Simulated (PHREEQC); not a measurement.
Part of a PHREEQC output (ion-association model, phreeqc.dat) (species under 1e-09 mol/kgw left out):

```
Initial solution 1.

-----------------------------Solution composition------------------------------

	Elements           Molality       Moles

	B                 1.300e-05   1.300e-05
	C(4)              1.000e-02   1.000e-02
	Na                2.000e-02   2.000e-02

----------------------------Description of solution----------------------------

                                       pH  =  10.967      Charge balance
                                       pe  =   4.000
    Specific Conductance (µS/cm,  25°C)  = 1965
                        Density (g/cm³)  =   0.99816
                               Volume (L)  =   1.00293
                        Activity of water  =   0.999
                 Ionic strength (mol/kgw)  =   2.601e-02
                       Mass of water (kg)  =   1.000e+00
                 Total alkalinity (eq/kg)  =   2.000e-02
                       Total CO2 (mol/kg)  =   1.000e-02
                       Temperature (°C)  =  25.00
                  Electrical balance (eq)  =   2.845e-15
 Percent error, 100*(Cat-|An|)/(Cat+|An|)  =   0.00
                               Iterations  =   9
                                  Total H  = 1.110147e+02
                                  Total O  = 5.553735e+01

----------------------------Distribution of species----------------------------

                                               Log       Log       Log    mole V
   Species          Molality    Activity  Molality  Activity     Gamma  cm³/mol

   OH-             1.099e-03   9.369e-04    -2.959    -3.028    -0.069     -3.96
   H2O             5.551e+01   9.995e-01     1.744    -0.000     0.000     18.07
B             1.300e-05
   H2BO3-          1.280e-05   1.097e-05    -4.893    -4.960    -0.067     (0)
   H3BO3           2.046e-07   2.059e-07    -6.689    -6.686     0.003     39.23
C(4)          1.000e-02
   CO3-2           7.454e-03   4.136e-03    -2.128    -2.383    -0.256     -4.77
   NaCO3-          1.434e-03   1.229e-03    -2.844    -2.910    -0.067     -0.79
   HCO3-           1.103e-03   9.523e-04    -2.957    -3.021    -0.064     24.86
   NaHCO3          8.496e-06   8.547e-06    -5.071    -5.068     0.003      1.80
   CO2             2.299e-08   2.313e-08    -7.638    -7.636     0.003     34.43
Na            2.000e-02
   Na+             1.856e-02   1.596e-02    -1.731    -1.797    -0.066     -1.29
   NaCO3-          1.434e-03   1.229e-03    -2.844    -2.910    -0.067     -0.79
   NaHCO3          8.496e-06   8.547e-06    -5.071    -5.068     0.003      1.80

------------------------------Saturation indices-------------------------------

  Phase               SI** log IAP   log K(298 K,   1 atm)

  CO2(g)           -6.17     -7.64   -1.47  CO2
  H2(g)           -29.98    -33.08   -3.10  H2
  H2O(g)           -1.50     -0.00    1.50  H2O
  O2(g)           -23.32    -26.21   -2.89  O2

**For a gas, SI = log10(fugacity). Fugacity = pressure * phi / 1 atm.
  For ideal gases, phi = 1.
```

What share of the C does its main species hold, and what mean charge does dissolved C carry?

CO3-2 holds 75 % of the C; over all its species the charge per C is -1.74.

No solid was allowed to form. Complexes and solids missing from the database can't appear. Rows of some solids may be left out of the saturation table. The pe isn't typed and stays at its default of 4, so the indices of metals, sulfur and redox gases mean little.
